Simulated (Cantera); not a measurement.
A perfectly stirred reactor is fed with 0.762 % C2H4, 0.238 % O2, 99.0 % N2, at 18.0 bar; it is held at 1523 K, and followed from long to short residence time.

Detailed kinetics in Cantera: GRI-Mech 3.0 (53 species, 325 reactions). GRI-Mech 3.0 was tuned for natural gas; its chemistry of ethylene as a main component is partial and can be far from experiment. GRI-Mech 3.0 stops at C3 and has no aromatics, soot or wall deposition, so with more carbon than oxygen in the feed, carbon stays in small species such as C2H2 where larger ones or solid carbon would form. The pressure lies above the range GRI-Mech 3.0 was tuned for (to about 10 atm).

### Question
Predict: x(C2H4) at τ = 0.400 s; x(O2) at τ = 0.400 s; x(CO2) at τ = 0.400 s; x(NO) at τ = 0.400 s; x(C2H4) at τ = 9.80 ms; x(O2) at τ = 9.80 ms; x(CO2) at τ = 9.80 ms; x(O) at τ = 9.80 ms; x(NO) at τ = 9.80 ms.

### Answer
- x(C2H4) at τ = 0.400 s: 0.000200
- x(O2) at τ = 0.400 s: 4.05e-5
- x(CO2) at τ = 0.400 s: 0.000235
- x(NO) at τ = 0.400 s: 3.14e-9
- x(C2H4) at τ = 9.80 ms: 0.000765
- x(O2) at τ = 9.80 ms: 0.000259
- x(CO2) at τ = 9.80 ms: 0.000162
- x(O) at τ = 9.80 ms: 5.79e-9
- x(NO) at τ = 9.80 ms: 2.45e-8
